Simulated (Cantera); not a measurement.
An isothermal, constant-pressure homogeneous reactor starts with CH4 : O2 : N2 = 0.026 : 0.0032 : 1 (molar parts), at 1100 K and 1.00 bar. Integrator tolerance rtol = 1e-08.

Detailed kinetics in Cantera: GRI-Mech 3.0 (53 species, 325 reactions). GRI-Mech 3.0 stops at C3 and has no aromatics, soot or wall deposition, so with more carbon than oxygen in the feed, carbon stays in small species such as C2H2 where larger ones or solid carbon would form.

Question: What does this change do: temperature 1100 to 900 K?

Answer: 
```tsv
quantity	before	after
x(CH4) at 100 s	0.0243 (gas-phase equilibrium 0.0132)	0.0253 (gas-phase equilibrium 0.0188)
x(O2) at 100 s	0.00253 (gas-phase equilibrium <1e-12)	0.00311 (gas-phase equilibrium <1e-12)
x(CH2O) at 100 s	1.41e-5 (gas-phase equilibrium 6.39e-11)	6.25e-7 (gas-phase equilibrium 4.52e-11)
x(H2O2) at 100 s	1.31e-9 (gas-phase equilibrium <1e-12)	2.33e-10 (gas-phase equilibrium <1e-12)
x(CH2CO) at 100 s	1.62e-5 (gas-phase equilibrium 9.66e-10)	5.52e-12 (gas-phase equilibrium 6.19e-11)
```
Below about 1000 K GRI-Mech 3.0 lacks low-temperature oxidation paths.

Question: What does this change do: O2 0.0032 to 0.0065 parts?

Answer: 
| quantity | before | after |
|---|---|---|
| x(CH4) at 100 s | 0.0243 (gas-phase equilibrium 0.0132) | 0.0186 (gas-phase equilibrium 0.00999) |
| x(O2) at 100 s | 0.00253 (gas-phase equilibrium <1e-12) | 0.000711 (gas-phase equilibrium <1e-12) |
| x(CH2O) at 100 s | 1.41e-5 (gas-phase equilibrium 6.39e-11) | 8.20e-6 (gas-phase equilibrium 1.78e-10) |
| x(H2O2) at 100 s | 1.31e-9 (gas-phase equilibrium <1e-12) | 1.09e-9 (gas-phase equilibrium <1e-12) |
| x(CH2CO) at 100 s | 1.62e-5 (gas-phase equilibrium 9.66e-10) | 3.45e-5 (gas-phase equilibrium 1.06e-9) |
